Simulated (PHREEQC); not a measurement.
Part of a PHREEQC output (ion-association model, phreeqc.dat) (species under 1e-09 mol/kgw left out):

```
Initial solution 1.

-----------------------------Solution composition------------------------------

	Elements           Molality       Moles

	N(5)              1.750e-01   1.750e-01
	Na                8.500e-02   8.500e-02
	Pb                4.500e-02   4.500e-02

----------------------------Description of solution----------------------------

                                       pH  =   4.649      Charge balance
                                       pe  =   4.000
    Specific Conductance (µS/cm,  25°C)  = 14655
                        Density (g/cm³)  =   1.01485
                               Volume (L)  =   1.00718
                        Activity of water  =   0.995
                 Ionic strength (mol/kgw)  =   1.834e-01
                       Mass of water (kg)  =   1.000e+00
                 Total alkalinity (eq/kg)  =  -3.571e-13
                       Temperature (°C)  =  25.00
                  Electrical balance (eq)  =   2.636e-10
 Percent error, 100*(Cat-|An|)/(Cat+|An|)  =   0.00
                               Iterations  =   5
                                  Total H  = 1.110125e+02
                                  Total O  = 5.603124e+01

----------------------------Distribution of species----------------------------

                                               Log       Log       Log    mole V
   Species          Molality    Activity  Molality  Activity     Gamma  cm³/mol

   H+              2.804e-05   2.246e-05    -4.552    -4.649    -0.096      0.00
   H2O             5.551e+01   9.951e-01     1.744    -0.002     0.000     18.07
N(5)          1.750e-01
   NO3-            1.567e-01   1.100e-01    -0.805    -0.959    -0.154     29.88
   PbNO3+          1.830e-02   1.373e-02    -1.737    -1.862    -0.125     (0)
Na            8.500e-02
   Na+             8.500e-02   6.393e-02    -1.071    -1.194    -0.124     -0.95
Pb            4.500e-02
   Pb+2            2.665e-02   8.438e-03    -1.574    -2.074    -0.499    -14.67
   PbNO3+          1.830e-02   1.373e-02    -1.737    -1.862    -0.125     (0)
   Pb2OH+3         1.831e-05   1.377e-06    -4.737    -5.861    -1.124     (0)
   PbOH+           9.720e-06   7.291e-06    -5.012    -5.137    -0.125     (0)

------------------------------Saturation indices-------------------------------

  Phase               SI** log IAP   log K(298 K,   1 atm)

  H2(g)           -17.35    -20.45   -3.10  H2
  H2O(g)           -1.50     -0.00    1.50  H2O
  O2(g)           -48.60    -51.49   -2.89  O2
  Pb(OH)2          -0.93      7.22    8.15  Pb(OH)2

**For a gas, SI = log10(fugacity). Fugacity = pressure * phi / 1 atm.
  For ideal gases, phi = 1.
```

What share of the Pb does its main species hold, and what mean charge does dissolved Pb carry?

Pb+2 holds 59 % of the Pb; over all its species the charge per Pb is 1.59.

This is a speciation only: nothing precipitates in the calculation. Species that the database lacks are ignored. Rows of some solids may be left out of the saturation table. The pe isn't typed and stays at its default of 4, so the indices of metals, sulfur and redox gases mean little. The printed conductance leaves out ions that have no diffusion coefficient in the database.
